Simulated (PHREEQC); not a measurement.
0.028 g of hydrous ferric oxide (600 m²/g; 0.2 weak and 0.005 strong sites per Fe, Dzombak-Morel constants, diffuse double layer) in 1 kg of water with 0.001 mol/kgw of an inert sodium salt and 1.3e-06 mol/kgw Na2SO4, 3.2e-05 mol/kgw NaH2PO4 and 5.9e-07 mol/kgw NaAsO2, at 25 °C; the pH is set by adding NaOH or the inert anion's acid. The system is closed to oxygen. The system is closed to CO2. Precipitation was switched off in this run.

All values are PHREEQC results (ion-association model, wateq4f.dat), not measurements.

```tsv
pH	S sorbed (%)	P sorbed (%)	As sorbed (%)	surface charge σ (C/m²)	surface potential ψ (mV)
4	72.7	99.8	39.0	0.026	133
4.38	42.4	99.6	44.0	0.018	116
4.75	16.2	99.3	48.1	0.013	98
5.12	4.4	98.8	51.0	0.009	80
5.5	1.0	97.6	53.8	0.006	60
5.88	0.2	95.5	57.2	0.003	41
6.25	0.1	92.3	61.5	0.002	24
6.62	0.0	87.5	66.8	0.001	8
7	0.0	80.5	72.9	0.000	-6
7.38	0.0	70.6	79.0	-0.001	-18
7.75	0.0	57.7	84.0	-0.002	-28
8.12	0.0	42.5	87.2	-0.003	-38
8.5	0.0	26.9	88.6	-0.004	-47
8.88	0.0	13.8	87.8	-0.005	-57
9.25	0.0	5.3	83.8	-0.007	-70
9.62	0.0	1.4	75.0	-0.011	-87
10	0.0	0.3	59.5	-0.016	-107
```

H3PO4, which wateq4f.dat lacks, is added to it with the constant of phreeqc.dat.
